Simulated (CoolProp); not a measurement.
A single-stage vapour-compression cycle with R1123: evaporating at 219.15 K (dew point), condensing at 249.15 K (bubble point), superheat 0 K, subcooling 2 K, compressor efficiency 0.8, no pressure losses. Each further row changes one setting.

Model: reference Helmholtz-energy equation of state, Akasaka 2020, in CoolProp.

```tsv
case	cooling COP	pressure ratio	discharge temperature (K)	refrigerating effect (kJ/kg)	volumetric capacity (kJ/m³)
as stated	5.19	3.44	271.8	183	1250
evaporating temperature 224.15 K	6.50	2.73	267.3	186	1580
condensing temperature 244.15 K	6.38	2.87	263.8	190	1300
subcooling 7 K	5.38	3.44	271.8	190	1300
superheat 10 K	5.13	3.44	282.4	190	1240
compressor efficiency 0.7	4.54	3.44	277.6	183	1250
```
